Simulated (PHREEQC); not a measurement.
Consider water at 65 °C with 0.22 mol NaH2PO4, 0.0061 mol HF, 0.00041 mol H4SiO4 and 0.0067 mol Na2CO3 per kg of water. Closed to the air; pH follows from the charge balance.

All values are PHREEQC results (ion-association model, wateq4f.dat), not measurements.

Task: Give the saturation index SI = log(IAP/K) of SiO2(a) (SiO2), Nahcolite (NaHCO3), before anything precipitates. Which could form?

Result: SiO2(a) -0.93; Nahcolite -3.91. All of them are undersaturated. (pH 5.14.)

H3PO4, which wateq4f.dat lacks, is added to it with the constant of phreeqc.dat. Away from 25 °C the constants follow the database's enthalpies or fits; those with neither stay at their 25 °C values. SiF6-2 is the database's only silicon fluoride.

A positive SI says that a solid can form, not how fast.
